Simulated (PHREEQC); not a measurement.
Dissolve 4.05 mmol/kgw ZnBr2 and 2.3 mmol/kgw PbCl2 at 20 °C. Closed to the air; pH follows from the charge balance.

All values are PHREEQC results (ion-association model, wateq4f.dat), not measurements.

Q: Give the saturation index SI = log(IAP/K) of Pb(OH)2 (Pb(OH)2), Zn(OH)2-a (Zn(OH)2), Zincite(c) (ZnO), Zn(OH)2-e (Zn(OH)2), Litharge (PbO), before anything precipitates. Which could form?

A: Pb(OH)2 -0.69; Zn(OH)2-a -4.43; Zincite(c) -3.40; Zn(OH)2-e -3.48; Litharge -5.29. All of them are undersaturated. (pH 5.31.)
